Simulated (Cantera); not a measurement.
## Thermodynamics of hydrogen reduction and annealing atmospheres, feed Al₂O₃ + H₂ + N₂

Input: 1 mol Al₂O₃, 25 mol H₂, 4.9 mol N₂.

Method: chemical equilibrium by Gibbs-energy minimisation in Cantera with the NASA 1993 tables (ideal gas, pure condensed phases). Candidate condensed phases: Al, AlN, Al₂O₃, H₂O; 35 gas species. Mutual solubility and eutectic melting of coexisting phases are not modelled. Condensed phases not in the tables: aluminium oxynitride. Equilibrium is a limit: real reactors are often held back by kinetics, nucleation or transport.

Task: Map the stable condensed phases over T = 975, 1075, 1175, 1275, 1375, 1475, 1575, 1675, 1775, 1875, 1975 K and P in Pa = 10, 32, 100, 320, 1000, 3200, 10000, 32000, 100000, 320000, 1000000.

Result: 
```
T in K \ P in Pa
              10      32     100     320    1000    3200   10000   32000  100000  320000 1000000
   1975        A       A       A       A       A       A       A       A       A       B       B
   1875        A       A       A       A       A       A       A       A       B       B       B
   1775        A       A       A       A       A       A       A       B       B       B       B
   1675        A       A       A       A       A       A       A       B       B       B       B
   1575        A       A       A       A       A       A       A       B       B       B       B
   1475        A       A       A       A       A       A       A       A       A       B       B
   1375        A       A       A       A       A       A       A       A       A       A       B
   1275        A       A       A       A       A       A       A       A       A       A       A
   1175        A       A       A       A       A       A       A       A       A       A       A
   1075        A       A       A       A       A       A       A       A       A       A       A
    975        A       A       A       A       A       A       A       A       A       A       A
```
A: Al₂O₃; B: AlN + Al₂O₃.
